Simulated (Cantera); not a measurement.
Source: NASA polynomial tables (part measured, part estimated), evaluated in Cantera. Values are per mole of reaction as written; species without (g) are pure solids or liquids, kept so even where they would boil at 1 bar. VO: taken at fixed stoichiometry.

NO(g) + 2 VO = V2O3 + N(g), with ΔH° = 26.2 kJ and ΔS° = -37.4 J/K at 300 K.

Q: How far is the shortcut ΔG° ≈ ΔH°(300 K) − T·ΔS°(300 K) from the full temperature-dependent value at 598, 748, 898, 1048, 1198, 1348, 1498, 1648, 1798, 1948 K?

A: 
```json
[
 {"T (K)": "598", "shortcut (kJ)": "48.5", "full (kJ)": "47.6", "difference (kJ)": "0.9", "difference in log10 K": "-0.08"},
 {"T (K)": "748", "shortcut (kJ)": "54.1", "full (kJ)": "52.1", "difference (kJ)": "2.0", "difference in log10 K": "-0.14"},
 {"T (K)": "898", "shortcut (kJ)": "59.8", "full (kJ)": "56.4", "difference (kJ)": "3.3", "difference in log10 K": "-0.19"},
 {"T (K)": "1048", "shortcut (kJ)": "65.4", "full (kJ)": "60.6", "difference (kJ)": "4.8", "difference in log10 K": "-0.24"},
 {"T (K)": "1198", "shortcut (kJ)": "71.0", "full (kJ)": "64.7", "difference (kJ)": "6.3", "difference in log10 K": "-0.28"},
 {"T (K)": "1348", "shortcut (kJ)": "76.6", "full (kJ)": "68.7", "difference (kJ)": "7.9", "difference in log10 K": "-0.31"},
 {"T (K)": "1498", "shortcut (kJ)": "82.2", "full (kJ)": "72.7", "difference (kJ)": "9.5", "difference in log10 K": "-0.33"},
 {"T (K)": "1648", "shortcut (kJ)": "87.8", "full (kJ)": "76.7", "difference (kJ)": "11.1", "difference in log10 K": "-0.35"},
 {"T (K)": "1798", "shortcut (kJ)": "93.4", "full (kJ)": "80.7", "difference (kJ)": "12.7", "difference in log10 K": "-0.37"},
 {"T (K)": "1948", "shortcut (kJ)": "99.0", "full (kJ)": "84.6", "difference (kJ)": "14.4", "difference in log10 K": "-0.39"}
]
```
The shortcut ignores the heat-capacity change of the reaction.
